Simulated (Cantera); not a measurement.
A perfectly stirred reactor is fed with C₂H₄ : O₂ : N₂ = 1 : 1.76 : 6.64 (molar parts), equivalence ratio 1.7, at 43000 Pa; it is adiabatic with a 625 K inlet, and is followed from long to short residence time, starting on the burning branch (τ in s: 0.098, 0.035, 0.013, 0.0045, 0.0016, 0.00058, 0.00021, 7.4e-05, 2.6e-05, 9.5e-06).

Computed with Cantera and GRI-Mech 3.0 (53 species, 325 reactions). GRI-Mech 3.0 was tuned for natural gas; its chemistry of ethylene as a main component is partial and can be far from experiment.

Question: What does this change do: pressure from 43000 Pa to 101000 Pa?

Answer: 
```csv
quantity,before,after
"blow-out, bracketed by the residence times tried","burning at 74.0 µs, out at 26.0 µs","burning at 74.0 µs, out at 26.0 µs"
x(C₂H₄) at τ = 98.0 ms,2.48e-6,1.71e-6
x(O₂) at τ = 98.0 ms,7.39e-5,3.81e-5
x(HO₂) at τ = 98.0 ms,1.57e-8,1.16e-8
x(H₂O) at τ = 98.0 ms,0.104,0.105
x(HCO) at τ = 98.0 ms,1.58e-7,1.51e-7
x(C₂H₄) at τ = 0.580 ms,0.000275,0.000133
x(O₂) at τ = 0.580 ms,0.00317,0.00164
x(HO₂) at τ = 0.580 ms,5.97e-7,4.38e-7
x(H₂O) at τ = 0.580 ms,0.105,0.105
x(HCO) at τ = 0.580 ms,8.87e-6,4.47e-6
```

Question: What does this change do: C2H4 1 to 0.67 parts?

Answer: 
```
quantity                                                                      before                               after
------------------------------------------------  ----------------------------------  ----------------------------------
blow-out, bracketed by the residence times tried  burning at 74.0 µs, out at 26.0 µs  burning at 74.0 µs, out at 26.0 µs
x(C₂H₄) at τ = 98.0 ms                                                       2.48e-6                             8.71e-7
x(O₂) at τ = 98.0 ms                                                         7.39e-5                             0.00671
x(HO₂) at τ = 98.0 ms                                                        1.57e-8                             8.95e-7
x(H₂O) at τ = 98.0 ms                                                          0.104                               0.121
x(HCO) at τ = 98.0 ms                                                        1.58e-7                             6.02e-8
x(C₂H₄) at τ = 0.580 ms                                                     0.000275                             7.83e-5
x(O₂) at τ = 0.580 ms                                                        0.00317                              0.0183
x(HO₂) at τ = 0.580 ms                                                       5.97e-7                             2.16e-6
x(H₂O) at τ = 0.580 ms                                                         0.105                               0.103
x(HCO) at τ = 0.580 ms                                                       8.87e-6                             6.17e-6
```

Question: What does this change do: pressure from 43000 Pa to 100000 Pa?

Answer: 
| quantity | before | after |
|---|---|---|
| blow-out, bracketed by the residence times tried | burning at 74.0 µs, out at 26.0 µs | burning at 74.0 µs, out at 26.0 µs |
| x(C₂H₄) at τ = 98.0 ms | 2.48e-6 | 1.72e-6 |
| x(O₂) at τ = 98.0 ms | 7.39e-5 | 3.85e-5 |
| x(HO₂) at τ = 98.0 ms | 1.57e-8 | 1.17e-8 |
| x(H₂O) at τ = 98.0 ms | 0.104 | 0.105 |
| x(HCO) at τ = 98.0 ms | 1.58e-7 | 1.51e-7 |
| x(C₂H₄) at τ = 0.580 ms | 0.000275 | 0.000134 |
| x(O₂) at τ = 0.580 ms | 0.00317 | 0.00166 |
| x(HO₂) at τ = 0.580 ms | 5.97e-7 | 4.39e-7 |
| x(H₂O) at τ = 0.580 ms | 0.105 | 0.105 |
| x(HCO) at τ = 0.580 ms | 8.87e-6 | 4.51e-6 |
